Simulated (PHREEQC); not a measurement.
PHREEQC input (ion-association model, phreeqc.dat):

```
SOLUTION 1
  temp 70
  units mmol/kgw
  pH 7 charge
  Br 4
  Sr 2
END
```

Output:

```
Initial solution 1.

-----------------------------Solution composition------------------------------

	Elements           Molality       Moles

	Br                4.000e-03   4.000e-03
	Sr                2.000e-03   2.000e-03

----------------------------Description of solution----------------------------

                                       pH  =   6.393      Charge balance
                                       pe  =   4.000
    Specific Conductance (µS/cm,  70°C)  = 1091
                        Density (g/cm³)  =   0.97818
                               Volume (L)  =   1.02281
                        Activity of water  =   1.000
                 Ionic strength (mol/kgw)  =   6.000e-03
                       Mass of water (kg)  =   1.000e+00
                 Total alkalinity (eq/kg)  =  -9.960e-17
                       Temperature (°C)  =  70.00
                  Electrical balance (eq)  =  -9.030e-15
 Percent error, 100*(Cat-|An|)/(Cat+|An|)  =  -0.00
                               Iterations  =   4
                                  Total H  = 1.110124e+02
                                  Total O  = 5.550622e+01

----------------------------Distribution of species----------------------------

                                               Log       Log       Log    mole V
   Species          Molality    Activity  Molality  Activity     Gamma  cm³/mol

   H+              4.381e-07   4.042e-07    -6.358    -6.393    -0.035      0.00
   OH-             4.379e-07   3.997e-07    -6.359    -6.398    -0.040     -4.17
   H2O             5.551e+01   9.999e-01     1.744    -0.000     0.000     18.43
Br            4.000e-03
   Br-             4.000e-03   3.647e-03    -2.398    -2.438    -0.040     24.99
H(0)          1.565e-24
   H2              7.824e-25   7.835e-25   -24.107   -24.106     0.001     28.58
O(0)          5.629e-32
   O2              2.815e-32   2.818e-32   -31.551   -31.550     0.001     32.79
Sr            2.000e-03
   Sr+2            2.000e-03   1.411e-03    -2.699    -2.850    -0.151    -18.69
   SrOH+           1.956e-10   1.791e-10    -9.709    -9.747    -0.038     (0)

------------------------------Saturation indices-------------------------------

  Phase               SI** log IAP   log K(343 K,   1 atm)

  H2(g)           -20.97    -24.11   -3.14  H2
  H2O(g)           -0.52     -0.00    0.51  H2O
  O2(g)           -28.46    -31.55   -3.09  O2

**For a gas, SI = log10(fugacity). Fugacity = pressure * phi / 1 atm.
  For ideal gases, phi = 1.
```

Precipitation was switched off in this run. Complexes and solids missing from the database can't appear. Constants without temperature data keep their 25 °C values here. Rows of some solids may be left out of the saturation table. The pe isn't typed and stays at its default of 4, so the indices of metals, sulfur and redox gases mean little. Solids whose constants lack an enthalpy keep their 25 °C log K in the table.
